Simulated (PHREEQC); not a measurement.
PHREEQC input (ion-association model, phreeqc.dat):

```
SOLUTION 1
  temp 81
  units mmol/kgw
  pH 7 charge
  S(6) 2.3
  Mg 2.3
END
```

Output (species under 1e-10 mol/kgw left out):

```
Initial solution 1.

-----------------------------Solution composition------------------------------

	Elements           Molality       Moles

	Mg                2.300e-03   2.300e-03
	S(6)              2.300e-03   2.300e-03

----------------------------Description of solution----------------------------

                                       pH  =   6.211      Charge balance
                                       pe  =   4.000
    Specific Conductance (µS/cm,  81°C)  = 878
                        Density (g/cm³)  =   0.97144
                               Volume (L)  =   1.02969
                        Activity of water  =   1.000
                 Ionic strength (mol/kgw)  =   5.864e-03
                       Mass of water (kg)  =   1.000e+00
                 Total alkalinity (eq/kg)  =  -1.068e-13
                       Temperature (°C)  =  81.00
                  Electrical balance (eq)  =  -3.280e-12
 Percent error, 100*(Cat-|An|)/(Cat+|An|)  =  -0.00
                               Iterations  =   4
                                  Total H  = 1.110124e+02
                                  Total O  = 5.551542e+01

----------------------------Distribution of species----------------------------

                                               Log       Log       Log    mole V
   Species          Molality    Activity  Molality  Activity     Gamma  cm³/mol

   H+              6.671e-07   6.147e-07    -6.176    -6.211    -0.036      0.00
   OH-             4.808e-07   4.383e-07    -6.318    -6.358    -0.040     -4.63
   H2O             5.551e+01   9.999e-01     1.744    -0.000     0.000     18.55
Mg            2.300e-03
   Mg+2            1.466e-03   1.032e-03    -2.834    -2.986    -0.152    -23.95
   MgSO4           8.339e-04   8.350e-04    -3.079    -3.078     0.001      7.01
   MgOH+           4.693e-07   4.304e-07    -6.329    -6.366    -0.038     (0)
S(6)          2.300e-03
   SO4-2           1.466e-03   1.025e-03    -2.834    -2.989    -0.155     15.16
   MgSO4           8.339e-04   8.350e-04    -3.079    -3.078     0.001      7.01
   HSO4-           2.830e-07   2.582e-07    -6.548    -6.588    -0.040     41.32

------------------------------Saturation indices-------------------------------

  Phase               SI** log IAP   log K(354 K,   1 atm)

  H2(g)           -20.65    -23.78   -3.13  H2
  H2O(g)           -0.32     -0.00    0.32  H2O
  O2(g)           -26.51    -29.61   -3.11  O2

**For a gas, SI = log10(fugacity). Fugacity = pressure * phi / 1 atm.
  For ideal gases, phi = 1.
```

No solid was allowed to form. Complexes and solids missing from the database can't appear. At this temperature some constants are extrapolated from 25 °C, and those without enthalpy data are left unchanged. Rows of some solids may be left out of the saturation table. The pe isn't typed and stays at its default of 4, so the indices of metals, sulfur and redox gases mean little. Solids whose constants lack an enthalpy keep their 25 °C log K in the table.
